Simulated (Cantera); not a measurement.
Mixture: 4.03 % C2H4, 20.2 % O2, 75.8 % N2, at 5.00 bar, adiabatic and at constant pressure. Ignition delay is the time to a rise of 400 K.

Model: GRI-Mech 3.0 (53 species, 325 reactions), integrated in Cantera. GRI-Mech 3.0 was tuned for natural gas; its chemistry of ethylene as a main component is partial and can be far from experiment.

**Question.** Predict: delay at 1200 K; delay at 1400 K; delay at 1600 K; delay at 1800 K; delay at 2000 K; apparent activation energy between 1800 and 2000 K.

**Answer.** 
| Quantity | Result |
|---|---|
| delay at 1200 K | 0.698 ms |
| delay at 1400 K | 20.1 µs |
| delay at 1600 K | 6.37 µs |
| delay at 1800 K | 3.23 µs |
| delay at 2000 K | 1.94 µs |
| apparent activation energy between 1800 and 2000 K | 76 kJ/mol |
